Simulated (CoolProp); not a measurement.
The fluid at 404.39 K and 0.529 MPa flows at 0.35 m/s in a round tube of 10 mm bore and 1.5 µm roughness, fully developed (64/Re and Nu = 3.66 if laminar; Colebrook and Gnielinski if turbulent). The same conditions are run with several fluids, on thermodynamics alone (safety and materials aside).

Computed with CoolProp (reference Helmholtz-energy equation of state of each fluid (CHF3 (R23): Penoncello 2003; R236EA: Rui 2013; ammonia: Gao 2020)).

| fluid | Reynolds number | Darcy friction factor | pressure drop (Pa/m) | heat-transfer coefficient (W/(m² K)) | mass flow (kg/h) |
|---|---|---|---|---|---|
| CHF3 (R23) | … | 0.0323 | … | 7.25 | … |
| R236EA | 5940 | 0.0358 | … | … | 2.52 |
| ammonia | … | 0.0947 | 1.58 | … | 0.270 |

Question: What belongs in the gaps?

Answer: 
- CHF3 (R23), Reynolds number: 1980
- CHF3 (R23), pressure drop (Pa/m): 2.21
- CHF3 (R23), mass flow (kg/h): 1.10
- R236EA, pressure drop (Pa/m): 5.58
- R236EA, heat-transfer coefficient (W/(m² K)): 42.2
- ammonia, Reynolds number: 676
- ammonia, heat-transfer coefficient (W/(m² K)): 14.0

Transport values come from each fluid's own correlations; those of R236EA are estimates that may be off by 10 % or more.
